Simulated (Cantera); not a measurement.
Input: 1 mol SiH4, 0.91 mol C2H2, a varied amount of H2, equilibrated at 750 Torr.

Method: chemical equilibrium by Gibbs-energy minimisation in Cantera with the NASA 1993 tables (ideal gas, pure condensed phases). Candidate condensed phases: C, C6H6, C7H8, C8H18, Si, SiC; 87 gas species. Kinetics and transport are ignored.

Stable condensed phases, one row left out:

```
T in K \ n(H2) in mol
           31   47   72  110  170  250  380  580  880 1300
   2075     A    A    A    A    A    A    B    B    B    B
   2050     A    A    A    A    A    A    B    B    B    B
   2025     A    A    A    A    A    A    B    B    B    B
   1975     A    A    A    A    A    A    A    B    B    B
   1950     A    A    A    A    A    A    A    B    B    B
   1925     A    A    A    A    A    A    A    B    B    B
   1900     A    A    A    A    A    A    A    A    B    B
   1875     A    A    A    A    A    A    A    A    B    B
   1850     A    A    A    A    A    A    A    A    B    B
   1825     A    A    A    A    A    A    A    A    B    B
   1800     A    A    A    A    A    A    A    A    B    B
   1775     A    A    A    A    A    A    A    A    B    B
```

A: C + SiC; B: SiC.

Task: Give the row for 2000 K.

Result: 31: C + SiC; 47: C + SiC; 72: C + SiC; 110: C + SiC; 170: C + SiC; 250: C + SiC; 380: C + SiC; 580: SiC; 880: SiC; 1300: SiC.
